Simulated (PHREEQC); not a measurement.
Predominance of Ag at 25 °C: total Ag 1e-05 mol/kgw, P 0.067, S(6) 0.0008, in an inert sodium salt; pH is set by adding NaOH or an inert acid, and the ionic strength runs from 0.30 to 0.75 mol/kgw over the map. No CO2 enters from the air. The second axis is pe, inside the stability field of water, with full redox equilibrium. The run lets Ag2O, Ag3PO4, Ag2SO4, Acanthite, AgMetal precipitate or redissolve, and no other solid.  Each point names the form that holds most of the Ag.

The numbers come from PHREEQC with the ion-association model, wateq4f.dat.

Q: Which form predominates at each of these points? (1) pH 1, pe 3.5 (Eh 0.21 V); (2) pH 3, pe 6.5 (Eh 0.38 V); (3) pH 1, pe 2 (Eh 0.12 V); (4) pH 5, pe 11 (Eh 0.65 V); (5) pH 8, pe -1 (Eh -0.06 V); (6) pH 2, pe 12.5 (Eh 0.74 V).

A: (1) Acanthite (solid); (2) AgMetal (solid); (3) Acanthite (solid); (4) Ag+; (5) AgMetal (solid); (6) Ag+.

Phases and species missing from the database can't appear, and slow reactions may keep a real system off this map. H3PO4, which wateq4f.dat lacks, is added to it with the constant of phreeqc.dat. The database has no phosphate complexes of Ag.
